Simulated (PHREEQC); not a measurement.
PHREEQC input (ion-association model, wateq4f.dat):

```
SOLUTION 1
  temp 55
  units mmol/kgw
  pH 7 charge
  S(6) 5.74
  Fe(3) 0.08
  Na 1.04
END
```

Output (species under 1e-10 mol/kgw left out):

```
Initial solution 1.

-----------------------------Solution composition------------------------------

	Elements           Molality       Moles

	Fe(3)             8.000e-05   8.000e-05
	Na                1.040e-03   1.040e-03
	S(6)              5.740e-03   5.740e-03

----------------------------Description of solution----------------------------

                                       pH  =   2.172      Charge balance
                                       pe  =   4.000
                        Activity of water  =   1.000
                 Ionic strength (mol/kgw)  =   1.147e-02
                       Mass of water (kg)  =   1.000e+00
                 Total alkalinity (eq/kg)  =  -1.036e-02
                       Temperature (°C)  =  55.00
                  Electrical balance (eq)  =  -2.602e-18
 Percent error, 100*(Cat-|An|)/(Cat+|An|)  =  -0.00
                               Iterations  =  13
                                  Total H  = 1.110227e+02
                                  Total O  = 5.552919e+01

----------------------------Distribution of species----------------------------

                                               Log       Log       Log    mole V
   Species          Molality    Activity  Molality  Activity     Gamma  cm³/mol

   H+              7.436e-03   6.723e-03    -2.129    -2.172    -0.044      0.00
   H2O             5.551e+01   9.998e-01     1.744    -0.000     0.000     18.28
Fe(3)         8.000e-05
   FeSO4+          5.996e-05   5.355e-05    -4.222    -4.271    -0.049     (0)
   FeOH+2          1.093e-05   6.957e-06    -4.961    -5.158    -0.196     (0)
   Fe+3            3.607e-06   1.456e-06    -5.443    -5.837    -0.394     (0)
   Fe(SO4)2-       2.685e-06   2.391e-06    -5.571    -5.621    -0.050     (0)
   FeHSO4+2        1.731e-06   1.088e-06    -5.762    -5.963    -0.202     (0)
   Fe(OH)2+        1.077e-06   9.632e-07    -5.968    -6.016    -0.048     (0)
   Fe2(OH)2+4      2.704e-09   4.223e-10    -8.568    -9.374    -0.806     (0)
Na            1.040e-03
   Na+             1.029e-03   9.174e-04    -2.988    -3.037    -0.050     (0)
   NaSO4-          1.121e-05   1.003e-05    -4.950    -4.999    -0.048     (0)
S(6)          5.740e-03
   SO4-2           2.887e-03   1.835e-03    -2.540    -2.736    -0.197     (0)
   HSO4-           2.775e-03   2.474e-03    -2.557    -2.607    -0.050     (0)
   FeSO4+          5.996e-05   5.355e-05    -4.222    -4.271    -0.049     (0)
   NaSO4-          1.121e-05   1.003e-05    -4.950    -4.999    -0.048     (0)
   Fe(SO4)2-       2.685e-06   2.391e-06    -5.571    -5.621    -0.050     (0)
   FeHSO4+2        1.731e-06   1.088e-06    -5.762    -5.963    -0.202     (0)

------------------------------Saturation indices-------------------------------

  Phase               SI** log IAP   log K(328 K,   1 atm)

  Fe(OH)3(a)       -4.21      0.68    4.89  Fe(OH)3
  Goethite          2.65      0.68   -1.97  FeOOH
  H2(g)           -12.34    -15.61   -3.27  H2
  H2O(g)           -0.80     -0.00    0.80  H2O
  Hematite          7.44      1.36   -6.07  Fe2O3
  Jarosite-Na      -5.28    -12.99   -7.70  NaFe3(SO4)2(OH)6
  JarositeH        -3.04    -12.12   -9.09  (H3O)Fe3(SO4)2(OH)6
  Maghemite        -5.03      1.36    6.39  Fe2O3
  Mirabilite       -8.97     -8.81    0.16  Na2SO4:10H2O
  O2(g)           -49.31    -52.36   -3.05  O2
  Thenardite       -8.59     -8.81   -0.22  Na2SO4

**For a gas, SI = log10(fugacity). Fugacity = pressure * phi / 1 atm.
  For ideal gases, phi = 1.
```

This is a speciation only: nothing precipitates in the calculation. The solution is supersaturated, for example in Hematite (slow to form), Goethite (slow to form), so a real one may precipitate; this is no full list. Species that the database lacks are ignored. Constants without temperature data keep their 25 °C values here. Rows of some solids may be left out of the saturation table. The pe isn't typed and stays at its default of 4, so the indices of metals, sulfur and redox gases mean little. Solids whose constants lack an enthalpy keep their 25 °C log K in the table.
